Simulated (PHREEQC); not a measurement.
Part of a PHREEQC output (ion-association model, phreeqc.dat) (species under 1e-09 mol/kgw left out):

```
Initial solution 1.

-----------------------------Solution composition------------------------------

	Elements           Molality       Moles

	Fe(3)             1.760e-04   1.760e-04
	S(6)              1.016e-02   1.016e-02

----------------------------Description of solution----------------------------

                                       pH  =   1.959      Charge balance
                                       pe  =   4.000
    Specific Conductance (µS/cm,  80°C)  = 11586
                        Density (g/cm³)  =   0.97243
                               Volume (L)  =   1.02938
                        Activity of water  =   1.000
                 Ionic strength (mol/kgw)  =   1.519e-02
                       Mass of water (kg)  =   1.000e+00
                 Total alkalinity (eq/kg)  =  -2.015e-02
                       Temperature (°C)  =  80.00
                  Electrical balance (eq)  =   0.000e+00
 Percent error, 100*(Cat-|An|)/(Cat+|An|)  =   0.00
                               Iterations  =  15
                                  Total H  = 1.110323e+02
                                  Total O  = 5.554692e+01

----------------------------Distribution of species----------------------------

                                               Log       Log       Log    mole V
   Species          Molality    Activity  Molality  Activity     Gamma  cm³/mol

   H+              1.236e-02   1.098e-02    -1.908    -1.959    -0.051      0.00
   H2O             5.551e+01   9.996e-01     1.744    -0.000     0.000     18.54
Fe(3)         1.760e-04
   FeSO4+          1.180e-04   1.032e-04    -3.928    -3.986    -0.058     (0)
   FeOH+2          3.498e-05   2.046e-05    -4.456    -4.689    -0.233     (0)
   FeHSO4+2        7.737e-06   4.449e-06    -5.111    -5.352    -0.240     (0)
   Fe+3            6.535e-06   2.262e-06    -5.185    -5.646    -0.461     (0)
   Fe(SO4)2-       4.626e-06   4.029e-06    -5.335    -5.395    -0.060     (0)
   Fe(OH)2+        4.095e-06   3.588e-06    -5.388    -5.445    -0.057     (0)
   Fe2(OH)2+4      1.512e-08   1.653e-09    -7.820    -8.782    -0.961     (0)
S(6)          1.016e-02
   HSO4-           7.480e-03   6.513e-03    -2.126    -2.186    -0.060     41.41
   SO4-2           2.549e-03   1.489e-03    -2.594    -2.827    -0.234     15.54
   FeSO4+          1.180e-04   1.032e-04    -3.928    -3.986    -0.058     (0)
   FeHSO4+2        7.737e-06   4.449e-06    -5.111    -5.352    -0.240     (0)
   Fe(SO4)2-       4.626e-06   4.029e-06    -5.335    -5.395    -0.060     (0)

------------------------------Saturation indices-------------------------------

  Phase               SI** log IAP   log K(353 K,   1 atm)

  Fe(OH)3(a)       -4.66      0.23    4.89  Fe(OH)3
  Goethite          2.89      0.23   -2.65  FeOOH
  H2(g)           -12.14    -15.27   -3.13  H2
  H2O(g)           -0.33     -0.00    0.33  H2O
  Hematite          7.99      0.46   -7.53  Fe2O3
  O2(g)           -43.75    -46.86   -3.11  O2

**For a gas, SI = log10(fugacity). Fugacity = pressure * phi / 1 atm.
  For ideal gases, phi = 1.
```

Problem. What share of the Fe does its main species hold, and what mean charge does dissolved Fe carry?

Solution. FeSO4+ holds 67 % of the Fe; over all its species the charge per Fe is 1.26.

Precipitation was switched off in this run. The solution is supersaturated, for example in Hematite (slow to form), Goethite (slow to form), so a real one may precipitate; this is no full list. Species that the database lacks are ignored. At this temperature some constants are extrapolated from 25 °C, and those without enthalpy data are left unchanged. Rows of some solids may be left out of the saturation table. The pe isn't typed and stays at its default of 4, so the indices of metals, sulfur and redox gases mean little. Solids whose constants lack an enthalpy keep their 25 °C log K in the table.
